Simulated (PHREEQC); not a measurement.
PHREEQC input (ion-association model, phreeqc.dat):

```
SOLUTION 1
  temp 25
  units mol/kgw
  pH 7 charge
  F 3e-05
  Na 3e-05
  Cl 0.011
  Li 0.011
END
```

Output (species under 1e-12 mol/kgw left out):

```
Initial solution 1.

-----------------------------Solution composition------------------------------

	Elements           Molality       Moles

	Cl                1.100e-02   1.100e-02
	F                 3.000e-05   3.000e-05
	Li                1.100e-02   1.100e-02
	Na                3.000e-05   3.000e-05

----------------------------Description of solution----------------------------

                                       pH  =   7.002      Charge balance
                                       pe  =   4.000
    Specific Conductance (µS/cm,  25°C)  = 1177
                        Density (g/cm³)  =   0.99733
                               Volume (L)  =   1.00315
                        Activity of water  =   1.000
                 Ionic strength (mol/kgw)  =   1.103e-02
                       Mass of water (kg)  =   1.000e+00
                 Total alkalinity (eq/kg)  =  -6.048e-18
                       Temperature (°C)  =  25.00
                  Electrical balance (eq)  =  -7.656e-12
 Percent error, 100*(Cat-|An|)/(Cat+|An|)  =  -0.00
                               Iterations  =   3
                                  Total H  = 1.110124e+02
                                  Total O  = 5.550622e+01

----------------------------Distribution of species----------------------------

                                               Log       Log       Log    mole V
   Species          Molality    Activity  Molality  Activity     Gamma  cm³/mol

   OH-             1.134e-07   1.016e-07    -6.945    -6.993    -0.048     -4.03
   H+              1.094e-07   9.959e-08    -6.961    -7.002    -0.041      0.00
   H2O             5.551e+01   9.996e-01     1.744    -0.000     0.000     18.07
Cl            1.100e-02
   Cl-             1.100e-02   9.862e-03    -1.959    -2.006    -0.047     18.14
F             3.000e-05
   F-              3.000e-05   2.687e-05    -4.523    -4.571    -0.048     -1.25
   HF              4.003e-09   4.013e-09    -8.398    -8.397     0.001     12.50
   NaF             4.161e-10   4.172e-10    -9.381    -9.380     0.001      7.26
Li            1.100e-02
   Li+             1.100e-02   9.931e-03    -1.959    -2.003    -0.044     -1.34
Na            3.000e-05
   Na+             3.000e-05   2.698e-05    -4.523    -4.569    -0.046     -1.37
   NaF             4.161e-10   4.172e-10    -9.381    -9.380     0.001      7.26

------------------------------Saturation indices-------------------------------

  Phase               SI** log IAP   log K(298 K,   1 atm)

  H2(g)           -22.05    -25.15   -3.10  H2
  H2O(g)           -1.50     -0.00    1.50  H2O
  Halite           -8.14     -6.57    1.57  NaCl
  O2(g)           -39.18    -42.07   -2.89  O2

**For a gas, SI = log10(fugacity). Fugacity = pressure * phi / 1 atm.
  For ideal gases, phi = 1.
```

This is a speciation only: nothing precipitates in the calculation. Rows of some solids may be left out of the saturation table. The pe isn't typed and stays at its default of 4, so the indices of metals, sulfur and redox gases mean little.
